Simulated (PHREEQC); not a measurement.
Synthetic water in mg/L, 50 °C, pH 5.85, pe 8.7: Na 3680; K 98.1; Ca 251; Mg 122; Cl 4980; S(6) as SO4 2020; Alkalinity as HCO3 51.9; Cd 2.4; F 5.7; Li 11.1.

Valence states are taken as typed.

Computed with PHREEQC (ion-association model, phreeqc.dat).

Problem. Give the saturation index SI = log(IAP/K) of Sylvite (KCl), Gypsum (CaSO4:2H2O), before anything precipitates. Which could form?

Solution. Sylvite -4.78; Gypsum -0.59. All of them are undersaturated. (pH 5.85.)

At this temperature some constants are extrapolated from 25 °C, and those without enthalpy data are left unchanged.

A positive SI says that a solid can form, not how fast.
